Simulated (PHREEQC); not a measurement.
Model water analysis in mg/L, 20 °C, pH 6.31, pe 9.9:

```csv
constituent,mg/L
Na,189
K,83.7
Ca,54
Mg,237
Cl,432
S(6) as SO4,847
Alkalinity as HCO3,132
Ba,2.75
B,0.0884
Br,6.98
Li,1.06
Si as SiO2,0.41
```

Valence states are taken as typed.

All values are PHREEQC results (ion-association model, wateq4f.dat), not measurements.

Precipitation was switched off in this run.

**Question.** Order these S species by the share of S that they hold, largest first: KSO4-, MgSO4, SO4-2, CaSO4, NaSO4-.

**Answer.** SO4-2 (69 %), MgSO4 (26 %), CaSO4 (3.3 %), NaSO4- (1.3 %), KSO4- (0.45 %)

The pH is 6.31 and the ionic strength 0.0416 mol/kgw. Saturation is exceeded, for instance for Barite; the values hold only as long as no solid forms.
